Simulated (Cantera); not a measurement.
# Stirred combustor or abatement burner

A perfectly stirred reactor is fed with C2H4 : O2 : N2 = 1 : 2 : 7.52 (molar parts), at 1.00 atm; it is adiabatic with a 700 K inlet, and is followed from long to short residence time, starting on the burning branch (τ in s: 0.029, 0.016, 0.0091, 0.0052, 0.0029, 0.0016, 0.00092, 0.00052, 0.00029, 0.00017, 9.3e-05, 5.3e-05).

Model: GRI-Mech 3.0 (53 species, 325 reactions), integrated in Cantera. GRI-Mech 3.0 was tuned for natural gas; its chemistry of ethylene as a main component is partial and can be far from experiment.

```csv
τ (s),T (K),x C2H4,x O2,x H2O,x C2H6,x CH2,x CH4
0.029,2436,2.17e-6,0.000282,0.119,5.12e-12,7.57e-7,1.69e-6
0.016,2428,3.57e-6,0.000370,0.118,9.61e-12,1.20e-6,2.20e-6
0.0091,2417,5.68e-6,0.000489,0.118,1.70e-11,1.82e-6,2.72e-6
0.0052,2404,8.96e-6,0.000652,0.117,2.98e-11,2.71e-6,3.33e-6
0.0029,2389,1.45e-5,0.000882,0.116,5.43e-11,4.09e-6,4.17e-6
0.0016,2373,2.40e-5,0.00120,0.115,1.05e-10,6.28e-6,5.45e-6
0.00092,2357,3.89e-5,0.00160,0.114,2.08e-10,9.51e-6,7.37e-6
0.00052,2340,6.56e-5,0.00219,0.113,4.59e-10,1.49e-5,1.07e-5
0.00029,2321,0.000115,0.00310,0.112,1.14e-9,2.40e-5,1.64e-5
0.00017,2301,0.000198,0.00444,0.112,2.90e-9,3.77e-5,2.55e-5
9.3e-5,2267,0.000381,0.00704,0.111,9.39e-9,6.25e-5,4.36e-5
5.3e-5,2216,0.000749,0.0115,0.110,3.36e-8,9.88e-5,7.63e-5
```
x: mole fraction; the columns are a selection and need not sum to one.
